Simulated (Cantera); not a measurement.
A perfectly stirred reactor is fed with C₂H₆ : O₂ : N₂ = 1 : 3.5 : 13.2 (molar parts), at 750 Torr; it is adiabatic with a 800 K inlet, and is followed from long to short residence time, starting on the burning branch (τ in s: 0.099, 0.047, 0.022, 0.011, 0.005, 0.0024, 0.0011, 0.00053, 0.00025, 0.00012, 5.7e-05).

Computed with Cantera and GRI-Mech 3.0 (53 species, 325 reactions).

Problem. What does this change do: O2 3.5 to 4.7 parts?

Solution. 
| quantity | before | after |
|---|---|---|
| blow-out, bracketed by the residence times tried | burning at 57.0 µs, the shortest tried | burning at 57.0 µs, the shortest tried |
| x(C₂H₆) at τ = 99.0 ms | 7.44e-8 | 6.29e-8 |
| x(O₂) at τ = 99.0 ms | 0.0122 | 0.0598 |
| x(HCO) at τ = 99.0 ms | 2.99e-8 | 1.80e-8 |
| x(CH₃) at τ = 99.0 ms | 5.65e-7 | 2.71e-7 |
| x(CO) at τ = 99.0 ms | 0.0256 | 0.0116 |
| x(C₂H₆) at τ = 2.40 ms | 2.97e-6 | 2.40e-6 |
| x(O₂) at τ = 2.40 ms | 0.0186 | 0.0655 |
| x(HCO) at τ = 2.40 ms | 8.58e-7 | 6.42e-7 |
| x(CH₃) at τ = 2.40 ms | 1.15e-5 | 7.06e-6 |
| x(CO) at τ = 2.40 ms | 0.0334 | 0.0170 |

Problem. What does this change do: C2H6 1 to 1.4 parts?

Solution. 
```csv
quantity,before,after
"blow-out, bracketed by the residence times tried","burning at 57.0 µs, the shortest tried","burning at 57.0 µs, the shortest tried"
x(C₂H₆) at τ = 99.0 ms,7.44e-8,1.60e-7
x(O₂) at τ = 99.0 ms,0.0122,0.000187
x(HCO) at τ = 99.0 ms,2.99e-8,9.81e-8
x(CH₃) at τ = 99.0 ms,5.65e-7,4.77e-6
x(CO) at τ = 99.0 ms,0.0256,0.0893
x(C₂H₆) at τ = 2.40 ms,2.97e-6,5.14e-6
x(O₂) at τ = 2.40 ms,0.0186,0.00115
x(HCO) at τ = 2.40 ms,8.58e-7,1.35e-6
x(CH₃) at τ = 2.40 ms,1.15e-5,5.85e-5
x(CO) at τ = 2.40 ms,0.0334,0.0892
```

Problem. What does this change do: inlet temperature 800 to 350 K?

Solution. 
```
quantity                                                                          before                                after
------------------------------------------------  --------------------------------------  -----------------------------------
blow-out, bracketed by the residence times tried  burning at 57.0 µs, the shortest tried  burning at 0.120 ms, out at 57.0 µs
x(C₂H₆) at τ = 99.0 ms                                                           7.44e-8                              2.04e-7
x(O₂) at τ = 99.0 ms                                                              0.0122                              0.00770
x(HCO) at τ = 99.0 ms                                                            2.99e-8                              2.90e-8
x(CH₃) at τ = 99.0 ms                                                            5.65e-7                              1.28e-6
x(CO) at τ = 99.0 ms                                                              0.0256                               0.0145
x(C₂H₆) at τ = 2.40 ms                                                           2.97e-6                              6.59e-6
x(O₂) at τ = 2.40 ms                                                              0.0186                               0.0160
x(HCO) at τ = 2.40 ms                                                            8.58e-7                              1.02e-6
x(CH₃) at τ = 2.40 ms                                                            1.15e-5                              1.48e-5
x(CO) at τ = 2.40 ms                                                              0.0334                               0.0266
```
